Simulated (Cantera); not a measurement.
Input (Python, Cantera) and output of one run.

```python
import numpy as np
import cantera as ct

gas_names = [...]  # 95 gases of nasa_gas.yaml made of C, F, H
cond_names = """
    C(gr) C6H6(L) C7H8(L) C8H18(L),n-octa
""".split()


# ... load() reads the species with a 1 bar reference pressure and builds the phases ...
atoms = {
    'CH2F2': {'C': 1, 'H': 2, 'F': 2},
    'CH4': {'C': 1, 'H': 4},
    'F2': {'F': 2},
}
top_T = {'C(gr)': 4500}  # K; cautious upper limits of use, not melting points


# ... equilibrate(T, P, feed) seeds the gas with the atoms and calls Mixture.equilibrate('TP', solver="vcs", rtol=1e-11, max_steps=5000) ...
results = []
feed = {'CH2F2': 1, 'CH4': 0.015, 'F2': 1.6}  # mol
P = 100000  # Pa
for T in [1300, 1500, 1700, 1900, 2100, 2300, 2500]:
    mix = equilibrate(T, P, feed)
    results.append((T, P, feed, dict(zip(mix.species_names, mix.species_moles))))
    x = sorted(zip(gas.X, gas.species_names), reverse=True)
    print(f"T = {T:g} K  P = {P:g} Pa  gas = {mix.phase_moles(0):.4g} mol")
    print("   x: " + "  ".join(f"{s} {v:.3e}" for v, s in x if v > 1e-06))
    print("   condensed (mol): " + ("  ".join(f"{mix.phase(i).name} {mix.phase_moles(i):.4g}"
          for i in range(1, mix.n_phases) if mix.phase_moles(i) > 1e-12) or "none"))
```

Output:

```
T = 1300 K  P = 100000 Pa  gas = 2.845 mol
   x: HF 7.241e-01  CF4 2.759e-01  CHF3 9.850e-06  H2F2 9.387e-06
   condensed (mol): C(gr) 0.23
T = 1500 K  P = 100000 Pa  gas = 2.845 mol
   x: HF 7.240e-01  CF4 2.759e-01  CF2 2.245e-05  CHF3 1.675e-05  CF3 1.194e-05  H2F2 6.729e-06  F 1.429e-06
   condensed (mol): C(gr) 0.2299
T = 1700 K  P = 100000 Pa  gas = 2.846 mol
   x: HF 7.239e-01  CF4 2.756e-01  CF2 3.107e-04  CF3 1.010e-04  F 2.834e-05  CHF3 2.525e-05  H2F2 5.277e-06
   condensed (mol): C(gr) 0.2295
T = 1900 K  P = 100000 Pa  gas = 2.849 mol
   x: HF 7.229e-01  CF4 2.738e-01  CF2 2.437e-03  CF3 5.391e-04  F 2.996e-04  CHF3 3.492e-05  H2F2 4.388e-06
   condensed (mol): C(gr) 0.2263
T = 2100 K  P = 100000 Pa  gas = 2.869 mol
   x: HF 7.180e-01  CF4 2.653e-01  CF2 1.262e-02  CF3 2.041e-03  F 2.010e-03  CHF3 4.471e-05  CF 1.491e-05  H2F2 3.767e-06  C2F4 3.499e-06  H 2.099e-06
   condensed (mol): C(gr) 0.2118
T = 2300 K  P = 100000 Pa  gas = 2.939 mol
   x: HF 7.009e-01  CF4 2.371e-01  CF2 4.663e-02  F 9.485e-03  CF3 5.723e-03  CF 1.581e-04  CHF3 5.173e-05  C2F4 1.238e-05  H 8.213e-06  H2F2 3.223e-06  C2F2 1.972e-06
   condensed (mol): C(gr) 0.1638
T = 2500 K  P = 100000 Pa  gas = 3.128 mol
   x: HF 6.586e-01  CF4 1.719e-01  CF2 1.239e-01  F 3.301e-02  CF3 1.143e-02  CF 1.078e-03  CHF3 5.019e-05  C2F4 2.849e-05  H 2.635e-05  C2F2 1.269e-05  H2F2 2.614e-06  C2HF 1.162e-06  H2 1.099e-06
   condensed (mol): C(gr) 0.05032
```

Cantera equilibrium calculation (NASA polynomials, part measured and part estimated; ideal gas, pure solids and liquids). The tables' values for C2F4 are old estimates; treat these amounts as uncertain. Gases not in the tables: C2F6 and larger saturated fluorocarbons.
